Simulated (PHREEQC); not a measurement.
Ca(OH)2 is added in steps, without added water, to 1 kg of water holding 0.0042 mol MgCl2 and 0.0043 mol KCl, at 25 °C. No CO2 enters from the air. Solids allowed: Bischofite, Brucite, Carnallite, Portlandite, Sylvite, MgCl2_4H2O. Others were left out.

Base run: PHREEQC, Pitzer model, pitzer.dat. Each further column changes one thing. The table gives pH.

```json
[
 {"Ca(OH)2 added (mol)": "0", "base": "6.92", "KCl left out": "6.92", "diluted 2-fold with water": "6.95", "no solid may form": "6.92"},
 {"Ca(OH)2 added (mol)": "0.00064", "base": "9.89", "KCl left out": "9.87", "diluted 2-fold with water": "10.05", "no solid may form": "10.91"},
 {"Ca(OH)2 added (mol)": "0.00096", "base": "9.91", "KCl left out": "9.89", "diluted 2-fold with water": "10.10", "no solid may form": "11.09"},
 {"Ca(OH)2 added (mol)": "0.0016", "base": "9.95", "KCl left out": "9.94", "diluted 2-fold with water": "10.25", "no solid may form": "11.32"},
 {"Ca(OH)2 added (mol)": "0.00192", "base": "9.98", "KCl left out": "9.97", "diluted 2-fold with water": "10.39", "no solid may form": "11.40"},
 {"Ca(OH)2 added (mol)": "0.00256", "base": "10.05", "KCl left out": "10.04", "diluted 2-fold with water": "10.93", "no solid may form": "11.53"},
 {"Ca(OH)2 added (mol)": "0.00288", "base": "10.09", "KCl left out": "10.08", "diluted 2-fold with water": "11.14", "no solid may form": "11.58"},
 {"Ca(OH)2 added (mol)": "0.00352", "base": "10.22", "KCl left out": "10.21", "diluted 2-fold with water": "11.39", "no solid may form": "11.67"},
 {"Ca(OH)2 added (mol)": "0.00384", "base": "10.32", "KCl left out": "10.31", "diluted 2-fold with water": "11.47", "no solid may form": "11.71"},
 {"Ca(OH)2 added (mol)": "0.00448", "base": "10.76", "KCl left out": "10.76", "diluted 2-fold with water": "11.60", "no solid may form": "11.78"},
 {"Ca(OH)2 added (mol)": "0.0048", "base": "11.01", "KCl left out": "11.02", "diluted 2-fold with water": "11.66", "no solid may form": "11.81"},
 {"Ca(OH)2 added (mol)": "0.00544", "base": "11.31", "KCl left out": "11.32", "diluted 2-fold with water": "11.74", "no solid may form": "11.86"},
 {"Ca(OH)2 added (mol)": "0.00576", "base": "11.41", "KCl left out": "11.41", "diluted 2-fold with water": "11.78", "no solid may form": "11.89"},
 {"Ca(OH)2 added (mol)": "0.0064", "base": "11.55", "KCl left out": "11.56", "diluted 2-fold with water": "11.85", "no solid may form": "11.94"}
]
```

 In at least one series the solution becomes supersaturated in solids that the run did not let form, among them Brucite. Solids allowed in the column 'KCl left out': Bischofite, Brucite, Portlandite, MgCl2_4H2O.
